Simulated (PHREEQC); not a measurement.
Part of a PHREEQC output (Pitzer model, pitzer.dat) (species under 1e-09 mol/kgw left out):

```
Initial solution 1.

-----------------------------Solution composition------------------------------

	Elements           Molality       Moles

	C(4)              6.300e-02   6.300e-02
	Cl                1.200e+00   1.200e+00
	Na                1.263e+00   1.263e+00

----------------------------Description of solution----------------------------

                                       pH  =   7.747      Charge balance
                                       pe  =   4.000
    Specific Conductance (µS/cm,  20°C)  = 84238
                        Density (g/cm³)  =   1.04850
                               Volume (L)  =   1.02566
                        Activity of water  =   0.958
                 Ionic strength (mol/kgw)  =   1.264e+00
                       Mass of water (kg)  =   1.000e+00
                 Total alkalinity (eq/kg)  =   6.300e-02
                       Total CO2 (mol/kg)  =   6.300e-02
                       Temperature (°C)  =  20.00
                  Electrical balance (eq)  =  -2.083e-10
 Percent error, 100*(Cat-|An|)/(Cat+|An|)  =  -0.00
                               Iterations  =  13
                         Gamma iterations  =   4
                      Osmotic coefficient  =   0.93812
                         Density of water  =   0.99820
                                  Total H  = 1.110731e+02
                                  Total O  = 5.569406e+01

----------------------------Distribution of species----------------------------

                                                    MacInnes  MacInnes
                                MacInnes       Log       Log       Log    mole V
   Species          Molality    Activity  Molality  Activity     Gamma  cm³/mol

   OH-             6.940e-07   3.659e-07    -6.159    -6.437    -0.278     -1.97
   H+              1.780e-08   1.793e-08    -7.750    -7.747     0.003      0.00
   H2O             5.551e+01   9.582e-01     1.744    -0.019     0.000     18.05
C(4)          6.300e-02
   HCO3-           6.069e-02   3.221e-02    -1.217    -1.492    -0.275     27.57
   CO2             1.157e-03   1.417e-03    -2.937    -2.849     0.088     34.19
   CO3-2           1.157e-03   7.389e-05    -2.937    -4.131    -1.195      0.53
Cl            1.200e+00
   Cl-             1.200e+00   7.070e-01     0.079    -0.151    -0.230     18.86
Na            1.263e+00
   Na+             1.263e+00   9.016e-01     0.101    -0.045    -0.146     -0.39

------------------------------Saturation indices-------------------------------

  Phase               SI** log IAP   log K(293 K,   1 atm)

  CO2(g)           -1.44     -2.85   -1.41  CO2
  H2O(g)           -1.65     -0.02    1.63  H2O
  Halite           -1.77     -0.20    1.57  NaCl
  Nahcolite        -1.18    -11.92  -10.74  NaHCO3
  Natron           -3.58     -4.41   -0.82  Na2CO3:10H2O
  Trona            -4.80    -16.18  -11.38  Na3H(CO3)2:2H2O

**For a gas, SI = log10(fugacity). Fugacity = pressure * phi / 1 atm.
  For ideal gases, phi = 1.
```

What share of the C does its main species hold, and what mean charge does dissolved C carry?

HCO3- holds 96 % of the C; over all its species the charge per C is -1.00.

Precipitation was switched off in this run. In brines, pH and single-ion activities rest on the MacInnes convention. Rows of some solids may be left out of the saturation table. The pe isn't typed and stays at its default of 4, so the indices of metals, sulfur and redox gases mean little.
